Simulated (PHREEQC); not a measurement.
A solution holds 0.0012 mol/kgw HF, 0.21 mol/kgw (CH3)4NF, 0.014 mol/kgw H2SiF6 and 0.048 mol/kgw H3PO4, at 20 °C. Closed to the air; pH follows from the charge balance.

Equilibrium calculation in PHREEQC: ion-association model, phreeqc.dat.

```csv
quantity,before,after
pH,3.30,3.51
ionic strength (mol/kgw),0.225,0.00249
F- (mol/kgw),0.115,0.00184
HF (mol/kgw),0.0524,0.000739
HF2- (mol/kgw),0.0219,5.00e-6
SI of Quartz (SiO2),-8.96,-0.05
```

**Question.** What was changed between the two runs?
(A) temperature from 20 to 40 °C
(B) diluted 2-fold with water
(C) diluted 5-fold with water
(D) diluted 100-fold with water

**Answer.** D, diluted 100-fold with water

No solid was allowed to form. (CH3)4N+ isn't in the database: it is added as a free cation with an ion size of 4 Å. SiF6-2 is the database's only silicon fluoride.
